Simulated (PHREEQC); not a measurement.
Part of a PHREEQC output (ion-association model, phreeqc.dat) (species under 1e-09 mol/kgw left out):

```
Initial solution 1.

-----------------------------Solution composition------------------------------

	Elements           Molality       Moles

	F                 5.916e-04   5.916e-04
	N(-3)             5.300e-04   5.300e-04
	Si                6.600e-06   6.600e-06

----------------------------Description of solution----------------------------

                                       pH  =   4.478      Charge balance
                                       pe  =   4.000
    Specific Conductance (µS/cm,  25°C)  = 80
                        Density (g/cm³)  =   0.99706
                               Volume (L)  =   1.00298
                        Activity of water  =   1.000
                 Ionic strength (mol/kgw)  =   5.641e-04
                       Mass of water (kg)  =   1.000e+00
                 Total alkalinity (eq/kg)  =  -6.160e-05
                       Temperature (°C)  =  25.00
                  Electrical balance (eq)  =   1.532e-16
 Percent error, 100*(Cat-|An|)/(Cat+|An|)  =   0.00
                               Iterations  =   7
                                  Total H  = 1.110146e+02
                                  Total O  = 5.550624e+01

----------------------------Distribution of species----------------------------

                                               Log       Log       Log    mole V
   Species          Molality    Activity  Molality  Activity     Gamma  cm³/mol

   H+              3.416e-05   3.328e-05    -4.467    -4.478    -0.011      0.00
   H2O             5.551e+01   1.000e+00     1.744    -0.000     0.000     18.07
F             5.916e-04
   F-              5.641e-04   5.490e-04    -3.249    -3.260    -0.012     -1.32
   HF              2.739e-05   2.740e-05    -4.562    -4.562     0.000     12.50
   HF2-            5.929e-08   5.771e-08    -7.227    -7.239    -0.012     22.05
N(-3)         5.300e-04
   NH4+            5.300e-04   5.157e-04    -3.276    -3.288    -0.012     17.96
   NH3             8.830e-09   8.831e-09    -8.054    -8.054     0.000     24.42
Si            6.600e-06
   H4SiO4          6.600e-06   6.601e-06    -5.180    -5.180     0.000     52.08

------------------------------Saturation indices-------------------------------

  Phase               SI** log IAP   log K(298 K,   1 atm)

  Chalcedony       -1.63     -5.18   -3.55  SiO2
  H2(g)           -17.00    -20.11   -3.10  H2
  H2O(g)           -1.50     -0.00    1.50  H2O
  NH3(g)           -9.85     -8.05    1.80  NH3
  O2(g)           -49.28    -52.17   -2.89  O2
  Quartz           -1.20     -5.18   -3.98  SiO2
  SiO2(a)          -2.47     -5.18   -2.71  SiO2

**For a gas, SI = log10(fugacity). Fugacity = pressure * phi / 1 atm.
  For ideal gases, phi = 1.
```

### Question
What share of the F does its main species hold, and what mean charge does dissolved F carry?

### Answer
F- holds 95 % of the F; over all its species the charge per F is -0.95.

No solid was allowed to form. Complexes and solids missing from the database can't appear. SiF6-2 is the database's only silicon fluoride. Rows of some solids may be left out of the saturation table. The pe isn't typed and stays at its default of 4, so the indices of metals, sulfur and redox gases mean little.
